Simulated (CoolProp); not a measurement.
The fluid at 293.15 K and 0.0632 MPa expands adiabatically to 0.0286 MPa with isentropic efficiency 1. The same conditions are run with several fluids, on thermodynamics alone (safety and materials aside).

Computed with CoolProp (reference Helmholtz-energy equation of state of each fluid (carbonyl sulfide: Lemmon 2006; CH3F (R41): Lemmon 2006; R1123: Akasaka 2020; chloromethane (R40): Thol 2014; sulfur dioxide: Gao 2016)).

### Question
Rank carbonyl sulfide, CH3F (R41), R1123, chloromethane (R40), sulfur dioxide by work (kJ/kg), highest first.

### Answer
CH3F (R41) (51.7), chloromethane (R40) (34.9), carbonyl sulfide (29.5), sulfur dioxide (27.5), R1123 (22.3)

```
fluid                final temperature (K)  final density (kg/m³)
-------------------  ---------------------  ---------------------
carbonyl sulfide                     248.4                  0.837
CH3F (R41)                           244.1                  0.482
R1123                                265.2                   1.07
chloromethane (R40)                  247.3                  0.709
sulfur dioxide                       247.3                  0.900
```
